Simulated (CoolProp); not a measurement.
A single-stage vapour-compression cycle with the fluid: evaporating at 233.15 K (dew point), condensing at 271.15 K (bubble point), superheat 10 K, subcooling 0 K, compressor efficiency 0.75, no pressure losses. The same conditions are run with several fluids, on thermodynamics alone (safety and materials aside).

Model: reference Helmholtz-energy equation of state of each fluid (CH2F2 (R32): Tillner-Roth 1997; isobutane: Bücker 2006; CHF3 (R23): Penoncello 2003; R22: Kamei 1995; chlorine: Thol 2021; vinyl chloride: Thol 2022), in CoolProp.

```json
[
 {"fluid": "CH2F2 (R32)", "cooling COP": "3.79", "pressure ratio": "4.30", "discharge temperature (K)": "347.6", "refrigerating effect (kJ/kg)": "315", "volumetric capacity (kJ/m³)": "1510"},
 {"fluid": "isobutane", "cooling COP": "4.01", "pressure ratio": "5.09", "discharge temperature (K)": "297.5", "refrigerating effect (kJ/kg)": "320", "volumetric capacity (kJ/m³)": "268"},
 {"fluid": "CHF3 (R23)", "cooling COP": "3.39", "pressure ratio": "3.34", "discharge temperature (K)": "318.0", "refrigerating effect (kJ/kg)": "151", "volumetric capacity (kJ/m³)": "4200"},
 {"fluid": "R22", "cooling COP": "3.92", "pressure ratio": "4.43", "discharge temperature (K)": "326.9", "refrigerating effect (kJ/kg)": "197", "volumetric capacity (kJ/m³)": "913"},
 {"fluid": "chlorine", "cooling COP": "3.83", "pressure ratio": "4.47", "discharge temperature (K)": "385.5", "refrigerating effect (kJ/kg)": "259", "volumetric capacity (kJ/m³)": "713"},
 {"fluid": "vinyl chloride", "cooling COP": "3.98", "pressure ratio": "5.35", "discharge temperature (K)": "342.2", "refrigerating effect (kJ/kg)": "327", "volumetric capacity (kJ/m³)": "308"}
]
```
